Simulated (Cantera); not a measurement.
Adiabatic ignition

An adiabatic, constant-volume homogeneous reactor starts with C2H4 : O2 : N2 = 1 : 1.88 : 7.05 (molar parts), equivalence ratio 1.6, at 1075 K and 37000 Pa.

Model: GRI-Mech 3.0 (53 species, 325 reactions), integrated in Cantera. GRI-Mech 3.0 was tuned for natural gas; its chemistry of ethylene as a main component is partial and can be far from experiment.

```json
[
 {"t (s)": "4.00e-6", "T (K)": "1075", "P (bar)": "0.370", "x C2H4": "0.101", "x O2": "0.189", "x NO2": "<1e-12", "x O": "<1e-12", "x NO": "<1e-12"},
 {"t (s)": "1.44e-5", "T (K)": "1075", "P (bar)": "0.370", "x C2H4": "0.101", "x O2": "0.189", "x NO2": "<1e-12", "x O": "<1e-12", "x NO": "<1e-12"},
 {"t (s)": "5.17e-5", "T (K)": "1075", "P (bar)": "0.370", "x C2H4": "0.101", "x O2": "0.189", "x NO2": "<1e-12", "x O": "<1e-12", "x NO": "<1e-12"},
 {"t (s)": "0.000186", "T (K)": "1075", "P (bar)": "0.370", "x C2H4": "0.101", "x O2": "0.189", "x NO2": "<1e-12", "x O": "<1e-12", "x NO": "<1e-12"},
 {"t (s)": "0.000667", "T (K)": "1075", "P (bar)": "0.370", "x C2H4": "0.101", "x O2": "0.189", "x NO2": "<1e-12", "x O": "<1e-12", "x NO": "<1e-12"},
 {"t (s)": "0.00240", "T (K)": "1075", "P (bar)": "0.370", "x C2H4": "0.101", "x O2": "0.189", "x NO2": "<1e-12", "x O": "<1e-12", "x NO": "<1e-12"},
 {"t (s)": "0.00862", "T (K)": "1075", "P (bar)": "0.370", "x C2H4": "0.101", "x O2": "0.189", "x NO2": "<1e-12", "x O": "1.54e-11", "x NO": "<1e-12"},
 {"t (s)": "0.0310", "T (K)": "2858", "P (bar)": "1.12", "x C2H4": "<1e-12", "x O2": "0.00190", "x NO2": "2.18e-7", "x O": "0.00281", "x NO": "0.00337"},
 {"t (s)": "0.111", "T (K)": "2858", "P (bar)": "1.12", "x C2H4": "<1e-12", "x O2": "0.00190", "x NO2": "2.18e-7", "x O": "0.00281", "x NO": "0.00337"},
 {"t (s)": "0.400", "T (K)": "2858", "P (bar)": "1.12", "x C2H4": "<1e-12", "x O2": "0.00190", "x NO2": "2.18e-7", "x O": "0.00281", "x NO": "0.00337"}
]
```
x: mole fraction; the columns are a selection and need not sum to one.

```json
{
  "time_of_steepest_temperature_rise": "13.4 ms",
  "temperature at 0.400 s": "2858 K",
  "equilibrium_temperature": "2858 K",
  "x(C2H4) at 0.400 s": "<1e-12 (gas-phase equilibrium <1e-12)",
  "x(O2) at 0.400 s": "0.00190 (gas-phase equilibrium 0.00190)",
  "x(NO2) at 0.400 s": "2.18e-7 (gas-phase equilibrium 2.18e-7)"
}
```
